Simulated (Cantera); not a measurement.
Cantera run:

```python
import numpy as np
import cantera as ct

gas_names = """
    OH H NH3
""".split()
cond_names = """
    CrN(s) Cr2O3(s) Cr2O3(L)
""".split()


# ... load() reads the species with a 1 bar reference pressure and builds the phases ...
species = {s.name: s for s in load("nasa_gas.yaml", gas_names) + load("nasa_condensed.yaml", cond_names)}
# Each term lists the table entries of one substance; the one whose range holds T is used.
reactions = {
    '3 OH(g) + 3 H(g) + 2 CrN = 2 NH3(g) + Cr2O3':
        [(-3, ['OH']), (-3, ['H']), (-2, ['CrN(s)']), (2, ['NH3']), (1, ['Cr2O3(s)', 'Cr2O3(L)'])],
}


def pick(names, T):
    return next(species[n] for n in names if species[n].thermo.min_temp <= T <= species[n].thermo.max_temp)


results = []
for label, terms in reactions.items():
    print(label)
    print("     T/K   dH/kJ  dS/(J/K)   dG/kJ   log10 K")
    for T in [623, 773, 923, 1073, 1223, 1373, 1523, 1673, 1823]:
        used = [(nu, pick(names, T)) for nu, names in terms]
        dH = sum(nu * s.thermo.h(T) for nu, s in used) / 1e6
        dS = sum(nu * s.thermo.s(T) for nu, s in used) / 1e3
        dG = dH - T * dS / 1e3
        logK = -dG * 1e6 / (ct.gas_constant * T * np.log(10))
        results.append((label, T, dH, dS, dG, logK, [s.name for _, s in used]))
        print(f"{T:8g} {dH:8.1f} {dS:8.1f} {dG:8.1f} {logK:8.2f}")
```

It prints:

```
3 OH(g) + 3 H(g) + 2 CrN = 2 NH3(g) + Cr2O3
     T/K   dH/kJ  dS/(J/K)   dG/kJ   log10 K
     623  -1781.4   -544.1  -1442.4   120.94
     773  -1786.6   -551.6  -1360.2    91.91
     923  -1790.6   -556.3  -1277.1    72.27
    1073  -1793.8   -559.6  -1193.4    58.09
    1223  -1796.4   -561.8  -1109.3    47.38
    1373  -1798.4   -563.4  -1024.9    38.99
    1523  -1800.0   -564.5   -940.3    32.25
    1673  -1801.3   -565.3   -855.5    26.71
    1823  -1802.3   -565.9   -770.7    22.08
```

Source: NASA polynomial tables (part measured, part estimated), evaluated in Cantera. Condensed species are held in their standard states even where they would react or evaporate.
